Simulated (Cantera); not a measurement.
Charge: 1 mol CCl4, 0.51 mol HCl, 0.59 mol H2, at 22.0 mbar.

These are equilibrium values from Cantera (NASA tables, ideal gas, pure condensed phases), not measurements of a reactor. Candidate condensed phases: C, C6H6, C7H8, C8H18; 91 gas species. The tables' values for CCl are old estimates; treat these amounts as uncertain. Rates play no part. All values below are at 3150 K.

Base state: Cl 0.676, H 0.182, HCl 0.0669, C3 0.0443, H2 0.0122, C 0.00789, C2 0.00526, C2H 0.00280 (mole fractions); condensed: gas only.

Problem. What changes in the equilibrium state with this change: CCl4 replaced by C2F6?

Solution. 
```tsv
species	before	after
F	0	0.520
HF	0	0.232
CF	0	0.0765
Cl	0.676	0.0729
CF2	0	0.0168
H2	0.0122	3.51e-5
HCl	0.0669	0.000387
H	0.182	0.00978
C3	0.0443	0.0550
C2HF	0	1.87e-5
CF3	0	1.43e-5
C2F2	0	1.34e-5
C2H2 (acetylene)	0.000890	2.96e-6
C4H2	2.71e-5	1.04e-7
```
The feed counts by its element totals alone.
